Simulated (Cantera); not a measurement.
Source: NASA polynomial tables (part measured, part estimated), evaluated in Cantera. Values are per mole of reaction as written; species without (g) are pure solids or liquids, kept so even where they would boil at 1 bar. VN, VO: taken at fixed stoichiometry.

**Question.** Between 648 and 848 K, where is each reaction favourable under standard conditions?
- 6 VO + O3(g) → 3 V2O3
- 2 NO(g) + 7 V2O4 → 2 VN + 6 V2O5

**Answer.** 
- 6 VO + O3(g) → 3 V2O3: ΔG° is -1093 kJ at 648 K and -1059 kJ at 848 K; it stays negative (K > 1). ΔH° is -1203 kJ and ΔS° -170 J/K at 848 K.
- 2 NO(g) + 7 V2O4 → 2 VN + 6 V2O5: ΔG° is 315 kJ at 648 K and 410 kJ at 848 K; it stays positive (K < 1). ΔH° is 7 kJ and ΔS° -475 J/K at 848 K.
